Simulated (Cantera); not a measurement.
An isothermal, constant-pressure homogeneous reactor starts with CH4 : H2 : O2 = 0.036 : 1 : 0.001 (molar parts), equivalence ratio 570, at 2348 K and 1300 Pa.

Model: GRI-Mech 3.0 (53 species, 325 reactions), integrated in Cantera. GRI-Mech 3.0 stops at C3 and has no aromatics, soot or wall deposition, so with more carbon than oxygen in the feed, carbon stays in small species such as C2H2 where larger ones or solid carbon would form. Radical loss at walls, strong at low pressure, is not modelled.

x: mole fraction; the columns are a selection and need not sum to one.

```csv
t (s),x CH4,x H2,x O2,x H2O2,x CH2O,x C2H6
6.00e-5,0.0343,0.964,0.000957,4.57e-8,5.13e-8,2.24e-8
0.000153,0.0336,0.963,0.000929,4.26e-8,3.48e-7,1.74e-7
0.000391,0.0319,0.960,0.000773,2.20e-8,1.05e-6,9.36e-7
0.000999,0.0272,0.955,0.000239,3.67e-9,5.67e-7,2.71e-6
0.00255,0.0162,0.952,5.47e-7,5.43e-12,1.73e-7,1.90e-6
0.00651,0.00512,0.954,7.73e-11,<1e-12,8.25e-8,2.51e-7
0.0166,0.00107,0.951,9.61e-11,<1e-12,2.36e-8,1.37e-8
0.0424,___,0.944,6.61e-11,<1e-12,___,___
0.108,9.40e-5,0.934,5.16e-12,<1e-12,7.19e-10,1.55e-10
0.277,___,0.916,<1e-12,<1e-12,1.55e-11,2.86e-12
0.706,4.59e-6,0.893,<1e-12,<1e-12,9.93e-12,<1e-12
1.80,3.49e-6,0.882,<1e-12,<1e-12,8.21e-12,<1e-12
4.60,3.43e-6,0.881,<1e-12,<1e-12,8.11e-12,<1e-12
11.8,3.43e-6,0.881,<1e-12,<1e-12,8.11e-12,<1e-12
30.0,3.43e-6,0.881,<1e-12,<1e-12,8.11e-12,<1e-12
```

Fill in the missing entries.


- 0.0424, x CH4: 0.000277
- 0.0424, x CH2O: 6.05e-9
- 0.0424, x C2H6: 1.11e-9
- 0.277, x CH4: 1.13e-5
